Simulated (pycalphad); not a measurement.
# Phase fractions of Mg-0.45Si-0.41Al-3.32Mn (at.%)

All values are pycalphad results on the COST 507 light-alloy database (1999) (1 atm), not direct measurements. The data set is of 1999 and partly superseded. Not assessed as a whole: an extrapolation from subsystems, which can miss ternary compounds. Amounts are mole fractions of atoms. Diffusion is slow at the low end, where real alloys seldom reach equilibrium.

```json
[
 {"T (K)": "1300", "liquid": "1.000", "β-Mn": "-", "hcp": "-", "MN5SI3": "-", "MN3SI": "-", "MN9SI2": "-"},
 {"T (K)": "1250", "liquid": "0.993", "β-Mn": "0.007", "hcp": "-", "MN5SI3": "-", "MN3SI": "-", "MN9SI2": "-"},
 {"T (K)": "1200", "liquid": "0.987", "β-Mn": "0.013", "hcp": "-", "MN5SI3": "-", "MN3SI": "-", "MN9SI2": "-"},
 {"T (K)": "1150", "liquid": "0.981", "β-Mn": "0.019", "hcp": "-", "MN5SI3": "-", "MN3SI": "-", "MN9SI2": "-"},
 {"T (K)": "1100", "liquid": "0.977", "β-Mn": "0.023", "hcp": "-", "MN5SI3": "-", "MN3SI": "-", "MN9SI2": "-"},
 {"T (K)": "1050", "liquid": "0.973", "β-Mn": "0.027", "hcp": "-", "MN5SI3": "-", "MN3SI": "-", "MN9SI2": "-"},
 {"T (K)": "1000", "liquid": "0.970", "β-Mn": "0.030", "hcp": "-", "MN5SI3": "-", "MN3SI": "-", "MN9SI2": "-"},
 {"T (K)": "950", "liquid": "0.967", "β-Mn": "0.033", "hcp": "-", "MN5SI3": "-", "MN3SI": "-", "MN9SI2": "-"},
 {"T (K)": "900", "liquid": "-", "β-Mn": "0.030", "hcp": "0.963", "MN5SI3": "0.007", "MN3SI": "-", "MN9SI2": "-"},
 {"T (K)": "850", "liquid": "-", "β-Mn": "0.031", "hcp": "0.962", "MN5SI3": "0.007", "MN3SI": "-", "MN9SI2": "-"},
 {"T (K)": "800", "liquid": "-", "β-Mn": "0.029", "hcp": "0.961", "MN5SI3": "0.004", "MN3SI": "0.006", "MN9SI2": "-"},
 {"T (K)": "750", "liquid": "-", "β-Mn": "0.027", "hcp": "0.960", "MN5SI3": "0.001", "MN3SI": "0.013", "MN9SI2": "-"},
 {"T (K)": "700", "liquid": "-", "β-Mn": "0.026", "hcp": "0.959", "MN5SI3": "-", "MN3SI": "0.015", "MN9SI2": "-"},
 {"T (K)": "650", "liquid": "-", "β-Mn": "0.025", "hcp": "0.959", "MN5SI3": "-", "MN3SI": "0.016", "MN9SI2": "-"},
 {"T (K)": "600", "liquid": "-", "β-Mn": "0.024", "hcp": "0.959", "MN5SI3": "-", "MN3SI": "0.016", "MN9SI2": "0.002"},
 {"T (K)": "550", "liquid": "-", "β-Mn": "0.023", "hcp": "0.958", "MN5SI3": "-", "MN3SI": "0.014", "MN9SI2": "0.004"},
 {"T (K)": "500", "liquid": "-", "β-Mn": "0.022", "hcp": "0.958", "MN5SI3": "-", "MN3SI": "0.013", "MN9SI2": "0.007"},
 {"T (K)": "450", "liquid": "-", "β-Mn": "0.022", "hcp": "0.958", "MN5SI3": "-", "MN3SI": "0.012", "MN9SI2": "0.008"},
 {"T (K)": "400", "liquid": "-", "β-Mn": "0.021", "hcp": "0.958", "MN5SI3": "-", "MN3SI": "0.011", "MN9SI2": "0.009"},
 {"T (K)": "350", "liquid": "-", "β-Mn": "0.021", "hcp": "0.958", "MN5SI3": "-", "MN3SI": "0.011", "MN9SI2": "0.010"}
]
```

Database names, with the compositions (at.%) that they take in these runs: MN5SI3: Mn 62 Si 38; MN3SI: Mn 75 Si 25; MN9SI2: Mn 82 Si 18.
